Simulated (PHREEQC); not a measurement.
PHREEQC input (ion-association model, phreeqc.dat):

```
SOLUTION 1
  temp 25
  units mol/kgw
  pH 7 charge
  Cl 0.015
  S(6) 0.0616
  Li 0.0112
  N(-3) 0.056
END
```

Output (species under 1e-12 mol/kgw left out):

```
Initial solution 1.

-----------------------------Solution composition------------------------------

	Elements           Molality       Moles

	Cl                1.500e-02   1.500e-02
	Li                1.120e-02   1.120e-02
	N(-3)             5.600e-02   5.600e-02
	S(6)              6.160e-02   6.160e-02

----------------------------Description of solution----------------------------

                                       pH  =   1.503      Charge balance
                                       pe  =   4.000
    Specific Conductance (µS/cm,  25°C)  = 19320
                        Density (g/cm³)  =   1.00156
                               Volume (L)  =   1.00604
                        Activity of water  =   0.997
                 Ionic strength (mol/kgw)  =   1.238e-01
                       Mass of water (kg)  =   1.000e+00
                 Total alkalinity (eq/kg)  =  -7.100e-02
                       Temperature (°C)  =  25.00
                  Electrical balance (eq)  =   2.803e-15
 Percent error, 100*(Cat-|An|)/(Cat+|An|)  =   0.00
                               Iterations  =   9
                                  Total H  = 1.113074e+02
                                  Total O  = 5.575262e+01

----------------------------Distribution of species----------------------------

                                               Log       Log       Log    mole V
   Species          Molality    Activity  Molality  Activity     Gamma  cm³/mol

   H+              3.848e-02   3.142e-02    -1.415    -1.503    -0.088      0.00
   H2O             5.551e+01   9.970e-01     1.744    -0.001     0.000     18.07
Cl            1.500e-02
   Cl-             1.500e-02   1.127e-02    -1.824    -1.948    -0.124     18.37
Li            1.120e-02
   Li+             1.081e-02   8.467e-03    -1.966    -2.072    -0.106     -1.11
   LiSO4-          3.933e-04   3.027e-04    -3.405    -3.519    -0.114     (0)
N(-3)         5.600e-02
   NH4+            5.093e-02   3.696e-02    -1.293    -1.432    -0.139     18.19
   NH4SO4-         5.068e-03   3.900e-03    -2.295    -2.409    -0.114     38.21
   NH3             6.515e-10   6.703e-10    -9.186    -9.174     0.012     24.42
S(6)          6.160e-02
   HSO4-           3.252e-02   2.502e-02    -1.488    -1.602    -0.114     40.57
   SO4-2           2.362e-02   8.191e-03    -1.627    -2.087    -0.460     15.72
   NH4SO4-         5.068e-03   3.900e-03    -2.295    -2.409    -0.114     38.21
   LiSO4-          3.933e-04   3.027e-04    -3.405    -3.519    -0.114     (0)

------------------------------Saturation indices-------------------------------

  Phase               SI** log IAP   log K(298 K,   1 atm)

  H2(g)           -11.05    -14.16   -3.10  H2
  H2O(g)           -1.50     -0.00    1.50  H2O
  NH3(g)          -10.97     -9.17    1.80  NH3
  O2(g)           -61.18    -64.07   -2.89  O2

**For a gas, SI = log10(fugacity). Fugacity = pressure * phi / 1 atm.
  For ideal gases, phi = 1.
```

No solid was allowed to form. Rows of some solids may be left out of the saturation table. The pe isn't typed and stays at its default of 4, so the indices of metals, sulfur and redox gases mean little. The printed conductance leaves out ions that have no diffusion coefficient in the database.
